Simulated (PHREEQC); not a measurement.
Part of a PHREEQC output (ion-association model, wateq4f.dat) (species under 1e-09 mol/kgw left out):

```
Initial solution 1.

-----------------------------Solution composition------------------------------

	Elements           Molality       Moles

	K                 8.400e-02   8.400e-02
	Na                7.300e-04   7.300e-04
	P                 2.800e-02   2.800e-02

----------------------------Description of solution----------------------------

                                       pH  =  11.709      Charge balance
                                       pe  =   4.000
                        Activity of water  =   0.998
                 Ionic strength (mol/kgw)  =   1.402e-01
                       Mass of water (kg)  =   1.000e+00
                 Total alkalinity (eq/kg)  =   5.673e-02
                       Temperature (°C)  =  35.00
                  Electrical balance (eq)  =  -6.810e-12
 Percent error, 100*(Cat-|An|)/(Cat+|An|)  =  -0.00
                               Iterations  =  12
                                  Total H  = 1.110403e+02
                                  Total O  = 5.563254e+01

----------------------------Distribution of species----------------------------

                                               Log       Log       Log    mole V
   Species          Molality    Activity  Molality  Activity     Gamma  cm³/mol

   OH-             1.432e-02   1.048e-02    -1.844    -1.980    -0.136     (0)
   H2O             5.551e+01   9.979e-01     1.744    -0.001     0.000     18.12
K             8.400e-02
   K+              8.333e-02   6.127e-02    -1.079    -1.213    -0.134     (0)
   KHPO4-          6.674e-04   5.103e-04    -3.176    -3.292    -0.117     (0)
Na            7.300e-04
   Na+             7.240e-04   5.498e-04    -3.140    -3.260    -0.120     (0)
   NaHPO4-         5.989e-06   4.579e-06    -5.223    -5.339    -0.117     (0)
P             2.800e-02
   PO4-3           1.441e-02   1.195e-03    -1.841    -2.923    -1.081     (0)
   HPO4-2          1.292e-02   4.271e-03    -1.889    -2.369    -0.481     (0)
   KHPO4-          6.674e-04   5.103e-04    -3.176    -3.292    -0.117     (0)
   NaHPO4-         5.989e-06   4.579e-06    -5.223    -5.339    -0.117     (0)
   H2PO4-          1.667e-07   1.274e-07    -6.778    -6.895    -0.117     (0)

------------------------------Saturation indices-------------------------------

  Phase               SI** log IAP   log K(308 K,   1 atm)

  H2(g)           -31.42    -34.61   -3.19  H2
  H2O(g)           -1.26     -0.00    1.26  H2O
  O2(g)           -17.08    -20.04   -2.96  O2

**For a gas, SI = log10(fugacity). Fugacity = pressure * phi / 1 atm.
  For ideal gases, phi = 1.
```

Question: What share of the P does its main species hold, and what mean charge does dissolved P carry?

Answer: PO4-3 holds 51 % of the P; over all its species the charge per P is -2.49.

This is a speciation only: nothing precipitates in the calculation. H3PO4, which wateq4f.dat lacks, is added to it with the constant of phreeqc.dat. Rows of some solids may be left out of the saturation table. The pe isn't typed and stays at its default of 4, so the indices of metals, sulfur and redox gases mean little. Solids whose constants lack an enthalpy keep their 25 °C log K in the table.
